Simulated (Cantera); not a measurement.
Feed: 1 mol C₂F₆, 0.17 mol F₂, held at 1123 K and 100000 Pa.

Equilibrium computed with Cantera from the NASA thermochemical tables; the gas is ideal and each condensed phase is pure. Candidate condensed phases: C; 13 gas species. The feed counts by its element totals alone. Gases not in the tables: C₂F₆ and larger saturated fluorocarbons. Rates play no part.

Base state: CF₄ 1.00 (mole fractions); condensed: C(graphite).

**Question.** What changes in the equilibrium state with this change: temperature from 1123 K to 3023 K?

**Answer.** 
```csv
species,before,after
F,<1e-9,0.477
CF₂,2.23e-8,0.413
CF₄,1.00,0.0644
CF,<1e-9,0.0194
CF₃,6.87e-8,0.0264
C₂F₂,<1e-9,8.31e-5
C₂F₄,<1e-9,3.55e-5
F₂,<1e-9,3.33e-5
C,<1e-9,2.12e-5
C₃,<1e-9,1.51e-5
"C(graphite), mol",0.415,0
```
The tables' values for C₂F₄ are old estimates; treat these amounts as uncertain.
